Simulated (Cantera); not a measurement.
An isothermal, constant-pressure homogeneous reactor starts with C2H4 : O2 : N2 = 0.007 : 0.0031 : 1 (molar parts), at 975 K and 4.93 atm. Integrator tolerance rtol = 1e-08.

Detailed kinetics in Cantera: GRI-Mech 3.0 (53 species, 325 reactions). GRI-Mech 3.0 was tuned for natural gas; its chemistry of ethylene as a main component is partial and can be far from experiment. GRI-Mech 3.0 stops at C3 and has no aromatics, soot or wall deposition, so with more carbon than oxygen in the feed, carbon stays in small species such as C2H2 where larger ones or solid carbon would form. Below about 1000 K GRI-Mech 3.0 lacks low-temperature oxidation paths.

Task: What does this change do: O2 0.0031 to 0.0044 parts?

Result: 
| quantity | before | after |
|---|---|---|
| x(C2H4) at 20.0 s | 0.00429 (gas-phase equilibrium 0.000185) | 0.00362 (gas-phase equilibrium 1.09e-5) |
| x(O2) at 20.0 s | 1.54e-10 (gas-phase equilibrium <1e-12) | 8.05e-10 (gas-phase equilibrium <1e-12) |
| x(HO2) at 20.0 s | <1e-12 (gas-phase equilibrium <1e-12) | <1e-12 (gas-phase equilibrium <1e-12) |
| x(CO) at 20.0 s | 0.00361 (gas-phase equilibrium 0.00611) | 0.00488 (gas-phase equilibrium 0.00864) |
| x(N2O) at 20.0 s | 8.67e-10 (gas-phase equilibrium <1e-12) | 1.22e-9 (gas-phase equilibrium <1e-12) |
| x(NO) at 20.0 s | <1e-12 (gas-phase equilibrium <1e-12) | <1e-12 (gas-phase equilibrium <1e-12) |
